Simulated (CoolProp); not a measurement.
Vapour pressure (MPa) of CF3OCH3 (HFE-143m): the reference equation beside estimates from Tc = 104.8 °C, pc = 3.645 MPa, ω = 0.289. Clausius-Clapeyron is anchored at 8.75 °C with a constant enthalpy of vaporisation of 19.14 kJ/mol.

The numbers come from the reference Helmholtz-energy equation of state, Akasaka 2012 in CoolProp.

```
T (°C)  reference  Lee-Kesler  Clausius-Clapeyron  van der Waals  Redlich-Kwong  Soave-Redlich-Kwong  Peng-Robinson
------  ---------  ----------  ------------------  -------------  -------------  -------------------  -------------
-3.95      0.2225      0.2235              0.2357         0.7982         0.3687               0.2234         0.2222
2.35       0.2788      0.2805              0.2866         0.8959         0.4448               0.2804         0.2783
8.75       0.3464      0.3490              0.3464          1.003         0.5330               0.3491         0.3459
15.05      0.4246      0.4281              0.4142          1.116         0.6313               0.4287         0.4241
21.45      0.5170      0.5214              0.4926          1.238         0.7434               0.5228         0.5166
27.85      0.6237      0.6290              0.5817          1.369         0.8686               0.6318         0.6237
34.15      0.7441      0.7503              0.6804          1.506          1.005               0.7548         0.7448
40.55      0.8835      0.8903              0.7928          1.654          1.159               0.8973         0.8852
```

Absolute difference from the reference over all 8 rows, mean and median: Lee-Kesler 0.7 and 0.8 %, Clausius-Clapeyron 5.2 and 5.3 %, van der Waals 160.1 and 151.1 %, Redlich-Kwong 47.1 and 46.2 %, Soave-Redlich-Kwong 1.0 and 1.0 %, Peng-Robinson 0.1 and 0.1 %.
